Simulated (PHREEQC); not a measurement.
Ca(OH)2 is added in steps, without added water, to 1 kg of water holding 8.1 mmol/kgw CdCl2 and 0.031 mmol/kgw CuCl2, at 25 °C. Oxygen is held at 0.21 atm. No CO2 enters from the air. Only these solids could form: Portlandite, Cu(OH)2, Atacamite, Cd(OH)2, CdOHCl.

Base run: PHREEQC, ion-association model, wateq4f.dat. Each further column changes one thing. The table gives pH.

```tsv
Ca(OH)2 added (mol)	base	0.00097 mol/kgw NaCl added	0.011 mol/kgw NaBr added	CdCl2 replaced by FeCl3 at the same molality	no solid may form
0	5.85	5.85	5.90	2.41	5.85
0.0008156	8.14	8.13	8.23	2.51	9.11
0.001359	8.16	8.18	8.25	2.59	9.41
0.002175	8.19	8.20	8.28	2.72	?
0.002991	8.22	8.23	8.31	2.79	10.01
0.003534	8.25	8.25	8.34	2.79	10.18
0.00435	8.29	8.30	8.39	?	10.43
0.005166	8.35	8.36	8.44	2.82	10.68
0.005709	8.40	8.40	8.49	2.84	10.82
0.006525	8.49	8.50	8.58	2.86	?
0.007341	8.65	8.66	8.74	2.88	?
0.007884	8.91	8.92	9.00	2.90	11.31
0.0087	10.95	10.95	10.95	2.94	?
```

Task: Fill in the missing entries.

Result: 
- 0.002175, no solid may form: 9.73
- 0.00435, CdCl2 replaced by FeCl3 at the same molality: 2.81
- 0.006525, no solid may form: 11.03
- 0.007341, no solid may form: 11.21
- 0.0087, no solid may form: 11.45

The database's constant for dissolved Cu(OH)2 is higher than later reviews accept.  In at least one series the solution becomes supersaturated in solids that the run did not let form, among them Cu(OH)2, Atacamite, Cd(OH)2, CdOHCl. Solids allowed in the column '0.00097 mol/kgw NaCl added': Portlandite, Cu(OH)2, Atacamite, Cd(OH)2, CdOHCl, Halite. Solids allowed in the column '0.011 mol/kgw NaBr added': Portlandite, Cu(OH)2, Atacamite, Cd(OH)2, CdOHCl, Halite. Solids allowed in the column 'CdCl2 replaced by FeCl3 at the same molality': Portlandite, Fe(OH)3(a), Cu(OH)2, Atacamite.
